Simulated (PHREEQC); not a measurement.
**Acid mine or pickling water**

Model water analysis in mg/L, 20 °C, pH 2.64, pe 9.9:

```json
[
 {"constituent": "Na", "mg/L": "428"},
 {"constituent": "K", "mg/L": "20.3"},
 {"constituent": "Ca", "mg/L": "423"},
 {"constituent": "Mg", "mg/L": "17.4"},
 {"constituent": "Cl", "mg/L": "370"},
 {"constituent": "S(6) as SO4", "mg/L": "1650"},
 {"constituent": "Cu(2)", "mg/L": "0.405"},
 {"constituent": "Ba", "mg/L": "2.75"},
 {"constituent": "Si as SiO2", "mg/L": "2.2"},
 {"constituent": "Zn", "mg/L": "11"}
]
```

Na is adjusted to close the charge balance.
Valence states are taken as typed.

Equilibrium calculation in PHREEQC: ion-association model, phreeqc.dat.

Problem. Give the saturation index SI = log(IAP/K) of Quartz (SiO2), Halite (NaCl), SiO2(a) (SiO2), Chalcedony (SiO2), before anything precipitates. Which could form?

Solution. Quartz -0.37; Halite -5.50; SiO2(a) -1.68; Chalcedony -0.82. All of them are undersaturated. (pH 2.64.)

A positive SI says that a solid can form, not how fast.
